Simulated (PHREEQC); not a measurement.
Predominance of Ca at 40 °C: total Ca 8e-05 mol/kgw, S(6) 0.023, in an inert sodium salt; pH is set by adding NaOH or an inert acid, and the ionic strength runs from 0.18 to 0.49 mol/kgw over the map. No CO2 enters from the air. The second axis is log10 of total P in mol/kgw; Ca is present as Ca, under 0.21 atm of O2. The run lets Gypsum, Portlandite, Hydroxyapatite precipitate or redissolve, and no other solid.  Each point names the form that holds most of the Ca.

The numbers come from PHREEQC with the ion-association model, wateq4f.dat.

```
log total P | pH from 1 to 9 in steps of 0.5
  -1.2 | 1 1 1 1 1 1 1 1 1 1 1 1 3 2 2 2 2
  -1.7 | 1 1 1 1 1 1 1 1 1 1 1 1 1 2 2 2 2
  -2.2 | 1 1 1 1 1 1 1 1 1 1 1 1 1 2 2 2 2
  -2.7 | 1 1 1 1 1 1 1 1 1 1 1 1 1 1 2 2 2
  -3.2 | 1 1 1 1 1 1 1 1 1 1 1 1 1 1 2 2 2
  -3.7 | 1 1 1 1 1 1 1 1 1 1 1 1 1 1 1 2 2
  -4.2 | 1 1 1 1 1 1 1 1 1 1 1 1 1 1 1 1 2
  -4.7 | 1 1 1 1 1 1 1 1 1 1 1 1 1 1 1 1 1
  -5.2 | 1 1 1 1 1 1 1 1 1 1 1 1 1 1 1 1 1
  -5.7 | 1 1 1 1 1 1 1 1 1 1 1 1 1 1 1 1 1
  -6.2 | 1 1 1 1 1 1 1 1 1 1 1 1 1 1 1 1 1
  -6.7 | 1 1 1 1 1 1 1 1 1 1 1 1 1 1 1 1 1
  -7.2 | 1 1 1 1 1 1 1 1 1 1 1 1 1 1 1 1 1
```

Key: 1 = Ca+2, 2 = Hydroxyapatite (solid), 3 = CaHPO4 (aq).

Phases and species missing from the database can't appear, and slow reactions may keep a real system off this map. H3PO4, which wateq4f.dat lacks, is added to it with the constant of phreeqc.dat. Away from 25 °C the constants follow the database's enthalpies or fits; those with neither stay at their 25 °C values.
